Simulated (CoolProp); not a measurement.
A single-stage vapour-compression cycle with the fluid: evaporating at 255.15 K (dew point), condensing at 305.15 K (bubble point), superheat 0 K, subcooling 8 K, compressor efficiency 0.75, no pressure losses. The same conditions are run with several fluids, on thermodynamics alone (safety and materials aside).

The numbers come from the reference Helmholtz-energy equation of state of each fluid (1-butene: Lemmon 2005; R21: Platzer 1990; R143a: Lemmon and Jacobsen 2000; R124: de Vries 1995; n-butane: Bücker 2006; isobutene: Lemmon 2005) in CoolProp. The equations of Platzer and Polt are older, rougher fits.

```
fluid      cooling COP  pressure ratio  discharge temperature (K)  refrigerating effect (kJ/kg)  volumetric capacity (kJ/m³)
---------  -----------  --------------  -------------------------  ----------------------------  ---------------------------
1-butene          3.35             [?]                      323.5                           310                          530
R21               3.41            7.32                      361.2                           210                          326
R143a             3.05            4.45                      322.5                           141                          [?]
R124              3.25            6.05                      316.0                           123                          640
n-butane          3.32            6.08                      315.9                           303                          420
isobutene         3.33            5.82                      320.7                           306                          [?]
```

### Question
Fill in the missing entries.

### Answer

- 1-butene, pressure ratio: 5.83
- R143a, volumetric capacity (kJ/m³): 2120
- isobutene, volumetric capacity (kJ/m³): 539
